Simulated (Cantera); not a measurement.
Adiabatic ignition

An adiabatic, constant-volume homogeneous reactor starts with C2H4 : O2 : N2 = 1 : 4.55 : 17.1 (molar parts), equivalence ratio 0.66, at 1598 K and 2800000 Pa.

Cantera simulation using GRI-Mech 3.0 (53 species, 325 reactions); the numbers are that mechanism's predictions, not measurements. GRI-Mech 3.0 was tuned for natural gas; its chemistry of ethylene as a main component is partial and can be far from experiment. The pressure lies above the range GRI-Mech 3.0 was tuned for (to about 10 atm). Above 3000 K some thermodynamic fits are extrapolated.

```csv
t (s),T (K),P (bar),x C2H4,x O2,x CH2,x NO,x CO2,x CH3,x N2O
4.00e-6,3118,55.7,<1e-12,0.0696,<1e-12,0.00204,0.0688,<1e-12,1.00e-5
1.04e-5,3107,55.4,<1e-12,0.0664,<1e-12,0.00876,0.0691,<1e-12,1.01e-5
2.73e-5,3090,55.1,<1e-12,0.0617,<1e-12,0.0187,0.0695,<1e-12,1.03e-5
7.11e-5,3078,54.9,<1e-12,0.0585,<1e-12,0.0255,0.0697,<1e-12,1.07e-5
0.000186,3076,54.8,<1e-12,0.0580,<1e-12,0.0265,0.0697,<1e-12,1.07e-5
0.000485,3076,54.8,<1e-12,0.0580,<1e-12,0.0265,0.0697,<1e-12,1.07e-5
0.00126,3076,54.8,<1e-12,0.0580,<1e-12,0.0265,0.0697,<1e-12,1.07e-5
0.00330,3076,54.8,<1e-12,0.0580,<1e-12,0.0265,0.0697,<1e-12,1.07e-5
0.00862,3076,54.8,<1e-12,0.0580,<1e-12,0.0265,0.0697,<1e-12,1.07e-5
0.0225,3076,54.8,<1e-12,0.0580,<1e-12,0.0265,0.0697,<1e-12,1.07e-5
0.0587,3076,54.8,<1e-12,0.0580,<1e-12,0.0265,0.0697,<1e-12,1.07e-5
0.153,3076,54.8,<1e-12,0.0580,<1e-12,0.0265,0.0697,<1e-12,1.07e-5
0.400,3076,54.8,<1e-12,0.0580,<1e-12,0.0265,0.0697,<1e-12,1.07e-5
```
x: mole fraction; the columns are a selection and need not sum to one.

```
Property                                                           Value
---------------------------------  -------------------------------------
time of steepest temperature rise                                2.07 µs
temperature at 0.400 s                                            3076 K
equilibrium temperature                                           3076 K
x(C2H4) at 0.400 s                 <1e-12 (gas-phase equilibrium <1e-12)
x(O2) at 0.400 s                   0.0580 (gas-phase equilibrium 0.0580)
x(CH2) at 0.400 s                  <1e-12 (gas-phase equilibrium <1e-12)
```
